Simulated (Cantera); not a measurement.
A Cantera script and what it prints.

```python
import numpy as np
import cantera as ct

gas_names = """
    CL CL2 H HCL H2 N NH NH2 NH3 N2 N2H2 N2H4 Ti TiCL TiCL2 TiCL3 TiCL4
""".split()
cond_names = """
    NH4CL(a) NH4CL(b) Ti(a) Ti(b) Ti(L) TiCL2(s) TiCL3(s) TiCL4(L) TiN(s) TiN(L)
""".split()


# ... load() reads the species with a 1 bar reference pressure and builds the phases ...
atoms = {
    'TiCl4': {'Ti': 1, 'CL': 4},
    'NH3': {'N': 1, 'H': 3},
    'H2': {'H': 2},
}
top_T = {'TiCL2(s)': 1300, 'TiCL3(s)': 1000}  # K; cautious upper limits of use, not melting points


# ... equilibrate(T, P, feed) seeds the gas with the atoms and calls Mixture.equilibrate('TP', solver="vcs", rtol=1e-11, max_steps=5000) ...
results = []
feed = {'TiCl4': 1, 'NH3': 17, 'H2': 3.3}  # mol
T = 1098.15  # K
P = 21000  # Pa
mix = equilibrate(T, P, feed)
results.append((T, P, feed, dict(zip(mix.species_names, mix.species_moles))))
x = sorted(zip(gas.X, gas.species_names), reverse=True)
print(f"T = {T:g} K  P = {P:g} Pa  gas = {mix.phase_moles(0):.4g} mol")
print("   x: " + "  ".join(f"{s} {v:.3e}" for v, s in x if v > 0.0001))
print("   condensed (mol): " + ("  ".join(f"{mix.phase(i).name} {mix.phase_moles(i):.4g}"
      for i in range(1, mix.n_phases) if mix.phase_moles(i) > 1e-12) or "none"))
```

Output:

```
T = 1098.15 K  P = 21000 Pa  gas = 38.8 mol
   x: H2 6.909e-01  N2 2.062e-01  HCL 1.027e-01
   condensed (mol): TiN(s) 0.9959
```

These are equilibrium values from Cantera (NASA tables, ideal gas, pure condensed phases), not measurements of a reactor. TiN: taken at fixed stoichiometry.
